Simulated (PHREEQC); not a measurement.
PHREEQC input (ion-association model, wateq4f.dat):

```
SOLUTION 1
  temp 35
  units mol/kgw
  pH 7 charge
  F 0.0268
  K 0.012
  Si 0.0023
  Cl 5.5e-05
END
```

Output:

```
Initial solution 1.

-----------------------------Solution composition------------------------------

	Elements           Molality       Moles

	Cl                5.500e-05   5.500e-05
	F                 2.680e-02   2.680e-02
	K                 1.200e-02   1.200e-02
	Si                2.300e-03   2.300e-03

----------------------------Description of solution----------------------------

                                       pH  =   3.387      Charge balance
                                       pe  =   4.000
                        Activity of water  =   1.000
                 Ionic strength (mol/kgw)  =   1.476e-02
                       Mass of water (kg)  =   1.000e+00
                 Total alkalinity (eq/kg)  =  -1.486e-02
                       Temperature (°C)  =  35.00
                  Electrical balance (eq)  =  -3.478e-16
 Percent error, 100*(Cat-|An|)/(Cat+|An|)  =  -0.00
                               Iterations  =   8
                                  Total H  = 1.110181e+02
                                  Total O  = 5.550622e+01

----------------------------Distribution of species----------------------------

                                               Log       Log       Log    mole V
   Species          Molality    Activity  Molality  Activity     Gamma  cm³/mol

   H+              4.562e-04   4.100e-04    -3.341    -3.387    -0.046      0.00
   OH-             5.686e-11   5.006e-11   -10.245   -10.300    -0.055     (0)
   H2O             5.551e+01   9.995e-01     1.744    -0.000     0.000     18.12
Cl            5.500e-05
   Cl-             5.500e-05   4.845e-05    -4.260    -4.315    -0.055     (0)
F             2.680e-02
   F-              7.647e-03   6.733e-03    -2.117    -2.172    -0.055     (0)
   HF              4.957e-03   4.974e-03    -2.305    -2.303     0.001     (0)
   SiF6-2          2.299e-03   1.417e-03    -2.638    -2.849    -0.210     (0)
   HF2-            1.558e-04   1.372e-04    -3.807    -3.863    -0.055     (0)
   H2F2            4.451e-05   4.466e-05    -4.352    -4.350     0.001     (0)
H(0)          2.154e-18
   H2              1.077e-18   1.081e-18   -17.968   -17.966     0.001     (0)
K             1.200e-02
   K+              1.200e-02   1.057e-02    -1.921    -1.976    -0.055     (0)
O(0)          0.000e+00
   O2              0.000e+00   0.000e+00   -53.327   -53.325     0.001     (0)
Si            2.300e-03
   SiF6-2          2.299e-03   1.417e-03    -2.638    -2.849    -0.210     (0)
   H4SiO4          8.623e-07   8.653e-07    -6.064    -6.063     0.001     (0)
   H3SiO4-         4.887e-13   4.312e-13   -12.311   -12.365    -0.054     (0)
   H2SiO4-2        2.130e-22   1.322e-22   -21.672   -21.879    -0.207     (0)

------------------------------Saturation indices-------------------------------

  Phase               SI** log IAP   log K(308 K,   1 atm)

  Chalcedony       -2.62     -6.06   -3.44  SiO2
  Cristobalite     -2.61     -6.06   -3.46  SiO2
  H2(g)           -14.77    -17.97   -3.19  H2
  H2O(g)           -1.26     -0.00    1.26  H2O
  O2(g)           -50.37    -53.33   -2.96  O2
  Quartz           -2.22     -6.06   -3.84  SiO2
  Silicagel        -3.15     -6.06   -2.91  SiO2
  SiO2(a)          -3.43     -6.06   -2.63  SiO2

**For a gas, SI = log10(fugacity). Fugacity = pressure * phi / 1 atm.
  For ideal gases, phi = 1.
```

No solid was allowed to form. Complexes and solids missing from the database can't appear. SiF6-2 is the database's only silicon fluoride. Rows of some solids may be left out of the saturation table. The pe isn't typed and stays at its default of 4, so the indices of metals, sulfur and redox gases mean little. Solids whose constants lack an enthalpy keep their 25 °C log K in the table.
